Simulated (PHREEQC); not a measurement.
PHREEQC input (ion-association model, phreeqc.dat):

```
SOLUTION 1
  temp 5
  units mol/kgw
  pH 7 charge
  F 0.00271
  Na 0.00021
END
```

Output (species under 1e-10 mol/kgw left out):

```
Initial solution 1.

-----------------------------Solution composition------------------------------

	Elements           Molality       Moles

	F                 2.710e-03   2.710e-03
	Na                2.100e-04   2.100e-04

----------------------------Description of solution----------------------------

                                       pH  =   2.977      Charge balance
                                       pe  =   4.000
    Specific Conductance (µS/cm,   5°C)  = 265
                        Density (g/cm³)  =   1.00001
                               Volume (L)  =   1.00005
                        Activity of water  =   1.000
                 Ionic strength (mol/kgw)  =   1.305e-03
                       Mass of water (kg)  =   1.000e+00
                 Total alkalinity (eq/kg)  =  -2.500e-03
                       Temperature (°C)  =   5.00
                  Electrical balance (eq)  =  -1.325e-18
 Percent error, 100*(Cat-|An|)/(Cat+|An|)  =  -0.00
                               Iterations  =   7
                                  Total H  = 1.110149e+02
                                  Total O  = 5.550622e+01

----------------------------Distribution of species----------------------------

                                               Log       Log       Log    mole V
   Species          Molality    Activity  Molality  Activity     Gamma  cm³/mol

   H+              1.095e-03   1.055e-03    -2.961    -2.977    -0.016      0.00
   H2O             5.551e+01   9.999e-01     1.744    -0.000     0.000     18.02
F             2.710e-03
   HF              1.400e-03   1.400e-03    -2.854    -2.854     0.000     11.23
   F-              1.299e-03   1.249e-03    -2.886    -2.904    -0.017     -1.93
   HF2-            5.665e-06   5.447e-06    -5.247    -5.264    -0.017     20.58
   NaF             1.450e-07   1.450e-07    -6.839    -6.839     0.000      6.22
Na            2.100e-04
   Na+             2.099e-04   2.018e-04    -3.678    -3.695    -0.017     -2.95
   NaF             1.450e-07   1.450e-07    -6.839    -6.839     0.000      6.22

------------------------------Saturation indices-------------------------------

  Phase               SI** log IAP   log K(278 K,   1 atm)

  H2(g)           -13.98    -17.01   -3.03  H2
  H2O(g)           -2.06     -0.00    2.06  H2O
  O2(g)           -62.56    -65.28   -2.71  O2

**For a gas, SI = log10(fugacity). Fugacity = pressure * phi / 1 atm.
  For ideal gases, phi = 1.
```

Precipitation was switched off in this run. Away from 25 °C the constants follow the database's enthalpies or fits; those with neither stay at their 25 °C values. Rows of some solids may be left out of the saturation table. The pe isn't typed and stays at its default of 4, so the indices of metals, sulfur and redox gases mean little. Solids whose constants lack an enthalpy keep their 25 °C log K in the table.
